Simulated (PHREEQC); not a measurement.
PHREEQC input (ion-association model, phreeqc.dat):

```
SOLUTION 1
  temp 15
  units mol/kgw
  pH 7 charge
  S(6) 0.26113
  Mn(2) 0.00013
  Mg 0.031
END
```

Output:

```
Initial solution 1.

-----------------------------Solution composition------------------------------

	Elements           Molality       Moles

	Mg                3.100e-02   3.100e-02
	Mn(2)             1.300e-04   1.300e-04
	S(6)              2.611e-01   2.611e-01

----------------------------Description of solution----------------------------

                                       pH  =   0.709      Charge balance
                                       pe  =   4.000
    Specific Conductance (µS/cm,  15°C)  = 61165
                        Density (g/cm³)  =   1.01665
                               Volume (L)  =   1.00950
                        Activity of water  =   0.991
                 Ionic strength (mol/kgw)  =   3.541e-01
                       Mass of water (kg)  =   1.000e+00
                 Total alkalinity (eq/kg)  =  -4.600e-01
                       Temperature (°C)  =  15.00
                  Electrical balance (eq)  =  -1.249e-16
 Percent error, 100*(Cat-|An|)/(Cat+|An|)  =  -0.00
                               Iterations  =  11
                                  Total H  = 1.114724e+02
                                  Total O  = 5.655074e+01

----------------------------Distribution of species----------------------------

                                               Log       Log       Log    mole V
   Species          Molality    Activity  Molality  Activity     Gamma  cm³/mol

   H+              2.509e-01   1.954e-01    -0.600    -0.709    -0.109      0.00
   OH-             3.462e-14   2.300e-14   -13.461   -13.638    -0.178     -3.76
   H2O             5.551e+01   9.909e-01     1.744    -0.004     0.000     18.03
H(0)          5.526e-13
   H2              2.763e-13   2.997e-13   -12.559   -12.523     0.035     28.62
Mg            3.100e-02
   Mg+2            2.047e-02   6.384e-03    -1.689    -2.195    -0.506    -20.42
   MgSO4           1.053e-02   1.142e-02    -1.978    -1.942     0.035      5.40
   MgOH+           6.254e-14   4.617e-14   -13.204   -13.336    -0.132     (0)
Mn(2)         1.300e-04
   Mn+2            9.441e-05   2.655e-05    -4.025    -4.576    -0.551    -17.28
   MnSO4           3.559e-05   3.861e-05    -4.449    -4.413     0.035     27.69
   MnOH+           2.109e-15   1.489e-15   -14.676   -14.827    -0.151     (0)
   Mn(OH)3-        7.771e-38   5.485e-38   -37.110   -37.261    -0.151     (0)
O(0)          0.000e+00
   O2              0.000e+00   0.000e+00   -70.716   -70.681     0.035     29.51
S(6)          2.611e-01
   HSO4-           2.091e-01   1.536e-01    -0.680    -0.814    -0.134     39.92
   SO4-2           4.149e-02   9.963e-03    -1.382    -2.002    -0.620     14.83
   MgSO4           1.053e-02   1.142e-02    -1.978    -1.942     0.035      5.40
   MnSO4           3.559e-05   3.861e-05    -4.449    -4.413     0.035     27.69

------------------------------Saturation indices-------------------------------

  Phase               SI** log IAP   log K(288 K,   1 atm)

  H2(g)            -9.45    -12.52   -3.07  H2
  H2O(g)           -1.77     -0.00    1.77  H2O
  Hausmannite     -63.66     -0.07   63.59  Mn3O4
  Manganite       -23.80      1.54   25.34  MnOOH
  O2(g)           -67.87    -70.68   -2.81  O2
  Pyrochroite     -18.37     -3.17   15.20  Mn(OH)2
  Pyrolusite      -36.79      6.25   43.04  MnO2:H2O

**For a gas, SI = log10(fugacity). Fugacity = pressure * phi / 1 atm.
  For ideal gases, phi = 1.
```

No solid was allowed to form. Complexes and solids missing from the database can't appear. Rows of some solids may be left out of the saturation table. The pe isn't typed and stays at its default of 4, so the indices of metals, sulfur and redox gases mean little. Solids whose constants lack an enthalpy keep their 25 °C log K in the table.
